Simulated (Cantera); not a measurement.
Predominance diagram of Fe at 725 K against the partial pressures of O2 and H2O (log10, bar). Cantera with NASA thermochemical tables; ideal gases at 1 bar, condensed phases pure. Candidates: Fe(α), FeO(s), Fe(OH)2(s), Fe(OH)3(s), Fe2O3(s), Fe3O4(s). Only these pure phases compete in this equilibrium. FeO: taken at fixed stoichiometry.

```
log p(H2O) \ log p(O2)
        columns: -28, -26.4, -24.9, -23.3, -21.8, -20.2, -18.7, -17.1, -15.6, -14, -12.4, -10.9, -9.3, -7.8, -6.2, -4.7, -3.1, -1.6, 0
      0  A A A A A A B B B B B B B B B B B B B
   -1.3  A A A A A A B B B B B B B B B B B B B
   -2.6  A A A A A A B B B B B B B B B B B B B
   -3.9  A A A A A A B B B B B B B B B B B B B
   -5.2  A A A A A A B B B B B B B B B B B B B
   -6.5  A A A A A A B B B B B B B B B B B B B
   -7.8  A A A A A A B B B B B B B B B B B B B
   -9.2  A A A A A A B B B B B B B B B B B B B
  -10.5  A A A A A A B B B B B B B B B B B B B
  -11.8  A A A A A A B B B B B B B B B B B B B
  -13.1  A A A A A A B B B B B B B B B B B B B
  -14.4  A A A A A A B B B B B B B B B B B B B
  -15.7  A A A A A A B B B B B B B B B B B B B
    -17  A A A A A A B B B B B B B B B B B B B
```

A: Fe3O4(s); B: Fe2O3(s).
